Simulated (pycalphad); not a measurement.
**Effect of Cu content in Mg-Cu-Si**

Computed with pycalphad from the COST 507 light-alloy database (1999), at 1 atm. The database dates from 1999; later assessments differ in places, in temperatures and in the compounds included. Phase fractions are per mole of atoms.

| alloy | liquidus (K) | first solid | solidus (K) | phases at 675 K |
|---|---|---|---|---|
| Mg-0.7763Cu-4.06Si (wt.%) | 1014 | MG2SI | 752 | HCP_A3 0.88, MG2SI 0.11, CUMG2 0.01 |
| Mg-1.545Cu-4.041Si (wt.%) | 1010 | MG2SI | 752 | HCP_A3 0.88, MG2SI 0.11, CUMG2 0.02 |
| Mg-2.332Cu-4.021Si (wt.%) | 1006 | MG2SI | 752 | HCP_A3 0.87, MG2SI 0.11, CUMG2 0.03 |
| Mg-3.086Cu-4.002Si (wt.%) | 1003 | MG2SI | 752 | HCP_A3 0.86, MG2SI 0.11, CUMG2 0.04 |
| Mg-11.68Cu-3.785Si (wt.%) | 962 | MG2SI | 752 | HCP_A3 0.75, CUMG2 0.14, MG2SI 0.11 |

Database names, with the compositions (at.%) that they take in these runs: MG2SI: Mg 67 Si 33; CUMG2: Mg 67 Cu 33. HCP_A3 is hcp.
